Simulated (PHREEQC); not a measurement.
Part of a PHREEQC output (ion-association model, wateq4f.dat) (species under 1e-09 mol/kgw left out):

```
Initial solution 1.

-----------------------------Solution composition------------------------------

	Elements           Molality       Moles

	C(4)              3.574e-04   3.574e-04  Equilibrium with CO2(g)
	Mg                9.000e-03   9.000e-03
	Mn(2)             8.600e-03   8.600e-03
	S(6)              1.760e-02   1.760e-02

----------------------------Description of solution----------------------------

                                       pH  =   4.943      Charge balance
                                       pe  =   4.000
                        Activity of water  =   1.000
                 Ionic strength (mol/kgw)  =   4.563e-02
                       Mass of water (kg)  =   1.000e+00
                 Total alkalinity (eq/kg)  =  -1.012e-14
                       Total CO2 (mol/kg)  =   3.574e-04
                       Temperature (°C)  =  25.00
                  Electrical balance (eq)  =   2.220e-14
 Percent error, 100*(Cat-|An|)/(Cat+|An|)  =   0.00
                               Iterations  =   6
                                  Total H  = 1.110125e+02
                                  Total O  = 5.557735e+01

----------------------------Distribution of species----------------------------

                                               Log       Log       Log    mole V
   Species          Molality    Activity  Molality  Activity     Gamma  cm³/mol

   H+              1.331e-05   1.142e-05    -4.876    -4.943    -0.067      0.00
   OH-             1.072e-09   8.765e-10    -8.970    -9.057    -0.087     (0)
   H2O             5.551e+01   9.995e-01     1.744    -0.000     0.000     18.07
C(4)          3.574e-04
   CO2             3.369e-04   3.405e-04    -3.473    -3.468     0.005     (0)
   HCO3-           1.590e-05   1.326e-05    -4.798    -4.877    -0.079     (0)
   MnHCO3+         4.109e-06   3.412e-06    -5.386    -5.467    -0.081     (0)
   MgHCO3+         5.189e-07   4.266e-07    -6.285    -6.370    -0.085     (0)
   MnCO3           1.236e-08   1.249e-08    -7.908    -7.903     0.005     (0)
Mg            9.000e-03
   Mg+2            5.554e-03   2.750e-03    -2.255    -2.561    -0.305     (0)
   MgSO4           3.446e-03   3.482e-03    -2.463    -2.458     0.005     (0)
   MgHCO3+         5.189e-07   4.266e-07    -6.285    -6.370    -0.085     (0)
   MgOH+           1.038e-09   8.741e-10    -8.984    -9.058    -0.075     (0)
Mn(2)         8.600e-03
   Mn+2            5.851e-03   2.888e-03    -2.233    -2.539    -0.307     (0)
   MnSO4           2.745e-03   2.774e-03    -2.561    -2.557     0.005     (0)
   MnHCO3+         4.109e-06   3.412e-06    -5.386    -5.467    -0.081     (0)
   MnCO3           1.236e-08   1.249e-08    -7.908    -7.903     0.005     (0)
   MnOH+           7.825e-09   6.499e-09    -8.106    -8.187    -0.081     (0)
S(6)          1.760e-02
   SO4-2           1.140e-02   5.402e-03    -1.943    -2.267    -0.324     (0)
   MgSO4           3.446e-03   3.482e-03    -2.463    -2.458     0.005     (0)
   MnSO4           2.745e-03   2.774e-03    -2.561    -2.557     0.005     (0)
   HSO4-           7.255e-06   5.995e-06    -5.139    -5.222    -0.083     (0)

------------------------------Saturation indices-------------------------------

  Phase               SI** log IAP   log K(298 K,   1 atm)

  Birnessite      -18.37     25.23   43.60  MnO2
  Brucite          -9.52      7.32   16.84  Mg(OH)2
  CO2(g)           -2.00     -3.47   -1.47  CO2
  Epsomite         -2.69     -4.83   -2.14  MgSO4:7H2O
  H2(g)           -17.89    -21.04   -3.15  H2
  H2O(g)           -1.51     -0.00    1.51  H2O
  Hausmannite     -21.11     39.92   61.03  Mn3O4
  Magnesite        -4.80    -12.82   -8.03  MgCO3
  Manganite        -9.05     16.29   25.34  MnOOH
  MnSO4            -7.48     -4.81    2.67  MnSO4
  Nsutite         -17.33     25.23   42.56  MnO2
  O2(g)           -47.42    -50.31   -2.89  O2
  Pyrochroite      -7.85      7.35   15.20  Mn(OH)2
  Pyrolusite      -16.15     25.23   41.38  MnO2
  Rhodochrosite    -1.67    -12.80  -11.13  MnCO3
  Rhodochrosite(d)  -2.41    -12.80  -10.39  MnCO3

**For a gas, SI = log10(fugacity). Fugacity = pressure * phi / 1 atm.
  For ideal gases, phi = 1.
```

Problem. What share of the C does its main species hold, and what mean charge does dissolved C carry?

Solution. CO2 holds 94 % of the C; over all its species the charge per C is -0.03.

No solid was allowed to form. Complexes and solids missing from the database can't appear. Rows of some solids may be left out of the saturation table. The pe isn't typed and stays at its default of 4, so the indices of metals, sulfur and redox gases mean little.
